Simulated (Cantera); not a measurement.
An adiabatic, constant-pressure homogeneous reactor starts with CH4 : H2 : O2 : N2 = 1 : 0.04 : 1.06 : 4 (molar parts), at 1498 K and 3.95 atm.

Computed with Cantera and GRI-Mech 3.0 (53 species, 325 reactions).

x: mole fraction; the columns are a selection and need not sum to one.

| t (s) | T (K) | x CH4 | x H2 | x O2 | x HCO | x H2O2 | x CH2O |
|---|---|---|---|---|---|---|---|
| 3.00e-6 | 1498 | 0.164 | 0.00656 | 0.174 | <1e-12 | 5.59e-8 | ___ |
| 1.33e-5 | 1498 | 0.164 | 0.00656 | 0.174 | 3.92e-11 | 3.24e-7 | ___ |
| 5.91e-5 | 1498 | 0.164 | 0.00658 | 0.174 | 3.83e-9 | 5.85e-7 | ___ |
| 0.000262 | 1518 | 0.158 | 0.00749 | 0.170 | 1.46e-7 | 3.50e-6 | ___ |
| 0.00116 | 2584 | 1.03e-10 | 0.146 | 1.77e-5 | 4.29e-7 | 9.77e-9 | 2.88e-8 |
| 0.00516 | 2585 | 1.01e-10 | 0.146 | 1.78e-5 | 4.30e-7 | 9.82e-9 | 2.88e-8 |
| 0.0229 | 2585 | 1.01e-10 | 0.146 | 1.78e-5 | 4.30e-7 | 9.82e-9 | 2.88e-8 |
| 0.102 | 2585 | 1.01e-10 | 0.146 | 1.78e-5 | 4.30e-7 | 9.82e-9 | 2.88e-8 |
| 0.451 | 2585 | 1.01e-10 | 0.146 | 1.78e-5 | 4.30e-7 | 9.82e-9 | 2.88e-8 |
| 2.00 | 2585 | 1.01e-10 | 0.146 | 1.78e-5 | 4.30e-7 | 9.82e-9 | 2.88e-8 |

Question: Some entries are withheld; supply them.

Answer: 
- 3.00e-6, x CH2O: 9.10e-8
- 1.33e-5, x CH2O: 2.70e-6
- 5.91e-5, x CH2O: 0.000101
- 0.000262, x CH2O: 0.00144
